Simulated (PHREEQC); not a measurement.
PHREEQC input (ion-association model, phreeqc.dat):

```
SOLUTION 1
  temp 20
  units mmol/kgw
  pH 7 charge
  Li 1.3
  C(4) 9.12
  K 1.84
END
```

Output (species under 1e-10 mol/kgw left out):

```
Initial solution 1.

-----------------------------Solution composition------------------------------

	Elements           Molality       Moles

	C(4)              9.120e-03   9.120e-03
	K                 1.840e-03   1.840e-03
	Li                1.300e-03   1.300e-03

----------------------------Description of solution----------------------------

                                       pH  =   6.076      Charge balance
                                       pe  =   4.000
    Specific Conductance (µS/cm,  20°C)  = 277
                        Density (g/cm³)  =   0.99844
                               Volume (L)  =   1.00210
                        Activity of water  =   1.000
                 Ionic strength (mol/kgw)  =   3.141e-03
                       Mass of water (kg)  =   1.000e+00
                 Total alkalinity (eq/kg)  =   3.140e-03
                       Total CO2 (mol/kg)  =   9.120e-03
                       Temperature (°C)  =  20.00
                  Electrical balance (eq)  =   9.323e-20
 Percent error, 100*(Cat-|An|)/(Cat+|An|)  =   0.00
                               Iterations  =   7
                                  Total H  = 1.110156e+02
                                  Total O  = 5.552760e+01

----------------------------Distribution of species----------------------------

                                               Log       Log       Log    mole V
   Species          Molality    Activity  Molality  Activity     Gamma  cm³/mol

   H+              8.872e-07   8.389e-07    -6.052    -6.076    -0.024      0.00
   OH-             8.674e-09   8.158e-09    -8.062    -8.088    -0.027     -4.30
   H2O             5.551e+01   9.998e-01     1.744    -0.000     0.000     18.05
C(4)          9.120e-03
   CO2             5.978e-03   5.983e-03    -2.223    -2.223     0.000     34.19
   HCO3-           3.141e-03   2.959e-03    -2.503    -2.529    -0.026     24.31
   (CO2)2          5.539e-07   5.543e-07    -6.257    -6.256     0.000     68.37
   CO3-2           1.884e-07   1.486e-07    -6.725    -6.828    -0.103     -5.65
K             1.840e-03
   K+              1.840e-03   1.731e-03    -2.735    -2.762    -0.027      8.86
Li            1.300e-03
   Li+             1.300e-03   1.226e-03    -2.886    -2.912    -0.026     -1.24

------------------------------Saturation indices-------------------------------

  Phase               SI** log IAP   log K(293 K,   1 atm)

  CO2(g)           -0.82     -2.22   -1.41  CO2
  H2(g)           -20.19    -23.28   -3.09  H2
  H2O(g)           -1.63     -0.00    1.63  H2O
  O2(g)           -44.61    -47.46   -2.85  O2

**For a gas, SI = log10(fugacity). Fugacity = pressure * phi / 1 atm.
  For ideal gases, phi = 1.
```

This is a speciation only: nothing precipitates in the calculation. Complexes and solids missing from the database can't appear. Rows of some solids may be left out of the saturation table. The pe isn't typed and stays at its default of 4, so the indices of metals, sulfur and redox gases mean little.
